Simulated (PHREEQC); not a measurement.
Part of a PHREEQC output (ion-association model, wateq4f.dat) (species under 1e-09 mol/kgw left out):

```
Initial solution 1.

-----------------------------Solution composition------------------------------

	Elements           Molality       Moles

	C(4)              2.220e-01   2.220e-01
	Cl                6.300e-05   6.300e-05
	Li                6.300e-05   6.300e-05
	Na                3.620e-01   3.620e-01

----------------------------Description of solution----------------------------

                                       pH  =   8.750      Charge balance
                                       pe  =   4.000
                        Activity of water  =   0.992
                 Ionic strength (mol/kgw)  =   2.355e-01
                       Mass of water (kg)  =   1.000e+00
                 Total alkalinity (eq/kg)  =   3.620e-01
                       Total CO2 (mol/kg)  =   2.220e-01
                       Temperature (°C)  =  88.00
                  Electrical balance (eq)  =  -1.435e-13
 Percent error, 100*(Cat-|An|)/(Cat+|An|)  =  -0.00
                               Iterations  =   8
                                  Total H  = 1.110946e+02
                                  Total O  = 5.617229e+01

----------------------------Distribution of species----------------------------

                                               Log       Log       Log    mole V
   Species          Molality    Activity  Molality  Activity     Gamma  cm³/mol

   OH-             2.888e-04   1.912e-04    -3.539    -3.719    -0.179     (0)
   H+              2.310e-09   1.778e-09    -8.636    -8.750    -0.114      0.00
   H2O             5.551e+01   9.924e-01     1.744    -0.003     0.000     18.64
C(4)          2.220e-01
   NaCO3-          1.309e-01   9.281e-02    -0.883    -1.032    -0.149     (0)
   HCO3-           7.721e-02   5.473e-02    -1.112    -1.262    -0.149     (0)
   CO3-2           8.993e-03   2.270e-03    -2.046    -2.644    -0.598     (0)
   NaHCO3          4.645e-03   4.904e-03    -2.333    -2.309     0.024     (0)
   CO2             2.174e-04   2.295e-04    -3.663    -3.639     0.024     (0)
Cl            6.300e-05
   Cl-             6.300e-05   4.204e-05    -4.201    -4.376    -0.176     (0)
Li            6.300e-05
   Li+             6.300e-05   4.543e-05    -4.201    -4.343    -0.142     (0)
Na            3.620e-01
   Na+             2.264e-01   1.593e-01    -0.645    -0.798    -0.153     (0)
   NaCO3-          1.309e-01   9.281e-02    -0.883    -1.032    -0.149     (0)
   NaHCO3          4.645e-03   4.904e-03    -2.333    -2.309     0.024     (0)

------------------------------Saturation indices-------------------------------

  Phase               SI** log IAP   log K(361 K,   1 atm)

  CO2(g)           -1.70     -3.64   -1.93  CO2
  H2(g)           -25.50    -28.88   -3.37  H2
  H2O(g)           -0.17     -0.00    0.16  H2O
  Halite           -6.87     -5.17    1.70  NaCl
  Nahcolite        -1.99     -2.06   -0.07  NaHCO3
  Natron           -4.97     -4.27    0.70  Na2CO3:10H2O
  O2(g)           -14.74    -17.85   -3.11  O2
  Thermonatrite    -4.01     -4.24   -0.23  Na2CO3:H2O
  Trona            -3.21     -6.31   -3.10  NaHCO3:Na2CO3:2H2O

**For a gas, SI = log10(fugacity). Fugacity = pressure * phi / 1 atm.
  For ideal gases, phi = 1.
```

Question: What share of the Na does its main species hold, and what mean charge does dissolved Na carry?

Answer: Na+ holds 63 % of the Na; over all its species the charge per Na is 0.26.

This is a speciation only: nothing precipitates in the calculation. Complexes and solids missing from the database can't appear. At this temperature some constants are extrapolated from 25 °C, and those without enthalpy data are left unchanged. Rows of some solids may be left out of the saturation table. The pe isn't typed and stays at its default of 4, so the indices of metals, sulfur and redox gases mean little. Solids whose constants lack an enthalpy keep their 25 °C log K in the table.
